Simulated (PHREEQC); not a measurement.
A made-up water analysis in mg/kgw, 20 °C, pH 6.64, pe 8.3:

| constituent | mg/kgw |
|---|---|
| Na | 13300 |
| K | 1.62 |
| Ca | 1010 |
| Mg | 285 |
| Cl | 19400 |
| S(6) as SO4 | 5580 |
| Alkalinity as HCO3 | 5.27e-06 |
| Ba | 2.75 |
| Sr | 76.6 |
| Si as SiO2 | 4.47 |

Valence states are taken as typed.

The numbers come from PHREEQC with the ion-association model, phreeqc.dat.

Problem. The ionic strength comes out as 0.690 mol/kgw. What activity coefficients do SO4-2, Cl-, NaSO4-, Ca+2, K+ get?

Solution. SO4-2 0.18, Cl- 0.63, NaSO4- 0.68, Ca+2 0.25, K+ 0.62.

This is a speciation only: nothing precipitates in the calculation. Saturation is exceeded, for instance for Barite, Celestite; the values hold only as long as no solid forms.
